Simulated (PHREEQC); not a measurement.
Part of a PHREEQC output (ion-association model, phreeqc.dat) (species under 1e-09 mol/kgw left out):

```
Initial solution 1.

-----------------------------Solution composition------------------------------

	Elements           Molality       Moles

	S(6)              4.300e-03   4.300e-03

----------------------------Description of solution----------------------------

                                       pH  =   2.181      Charge balance
                                       pe  =   4.000
    Specific Conductance (µS/cm,  25°C)  = 2821
                        Density (g/cm³)  =   0.99737
                               Volume (L)  =   1.00306
                        Activity of water  =   1.000
                 Ionic strength (mol/kgw)  =   1.014e-02
                       Mass of water (kg)  =   1.000e+00
                 Total alkalinity (eq/kg)  =  -8.600e-03
                       Temperature (°C)  =  25.00
                  Electrical balance (eq)  =   9.529e-15
 Percent error, 100*(Cat-|An|)/(Cat+|An|)  =   0.00
                               Iterations  =  10
                                  Total H  = 1.110210e+02
                                  Total O  = 5.552342e+01

----------------------------Distribution of species----------------------------

                                               Log       Log       Log    mole V
   Species          Molality    Activity  Molality  Activity     Gamma  cm³/mol

   H+              7.219e-03   6.590e-03    -2.142    -2.181    -0.040      0.00
   H2O             5.551e+01   9.998e-01     1.744    -0.000     0.000     18.07
S(6)          4.300e-03
   SO4-2           2.919e-03   1.943e-03    -2.535    -2.711    -0.177     14.77
   HSO4-           1.381e-03   1.245e-03    -2.860    -2.905    -0.045     40.34

------------------------------Saturation indices-------------------------------

  Phase               SI** log IAP   log K(298 K,   1 atm)

  H2(g)           -12.41    -15.51   -3.10  H2
  H2O(g)           -1.50     -0.00    1.50  H2O
  O2(g)           -58.46    -61.36   -2.89  O2

**For a gas, SI = log10(fugacity). Fugacity = pressure * phi / 1 atm.
  For ideal gases, phi = 1.
```

Problem. What share of the S does its main species hold, and what mean charge does dissolved S carry?

Solution. SO4-2 holds 68 % of the S; over all its species the charge per S is -1.68.

No solid was allowed to form. Rows of some solids may be left out of the saturation table. The pe isn't typed and stays at its default of 4, so the indices of metals, sulfur and redox gases mean little.
